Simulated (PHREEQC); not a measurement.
Predominance of As at 25 °C: total As 8e-05 mol/kgw, in an inert sodium salt; pH is set by adding NaOH or an inert acid, and the ionic strength runs from 0.10 to 0.24 mol/kgw over the map. No CO2 enters from the air. The second axis is pe, inside the stability field of water, with full redox equilibrium. Solids allowed: Arsenolite, As_native. Others were left out.  Each point names the form that holds most of the As.

Equilibrium calculation in PHREEQC: ion-association model, wateq4f.dat.

Task: At pe = 17, how does the predominant form change with pH (grid from 1 to 3, step 1)?

Result: H3AsO4 (aq) at pH 1 to 2; H2AsO4- at pH 3.

Task: At pe = -8.5, how does the predominant form change with pH (grid from 9 to 13, step 1)?

Result: As_native (solid) at pH 9 to 10; H2AsO3- at pH 11; AsO4-3 at pH 12 to 13.

Phases and species missing from the database can't appear, and slow reactions may keep a real system off this map.
